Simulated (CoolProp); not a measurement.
R1123 at 293.15 K and 0.137 MPa is compressed adiabatically to 0.994 MPa with isentropic efficiency 0.8. Each further row changes one setting.

Computed with CoolProp (reference Helmholtz-energy equation of state, Akasaka 2020).

| case | work (kJ/kg) | final temperature (K) | final density (kg/m³) |
|---|---|---|---|
| as stated | 80.5 | 387.1 | ___ |
| efficiency 1 | 64.4 | ___ | ___ |
| efficiency 0.65 | 99.1 | 405.2 | ___ |

Complete the blanks.


- as stated, final density (kg/m³): 26.5
- efficiency 1, final temperature (K): 371.1
- efficiency 1, final density (kg/m³): 27.9
- efficiency 0.65, final density (kg/m³): 25.2
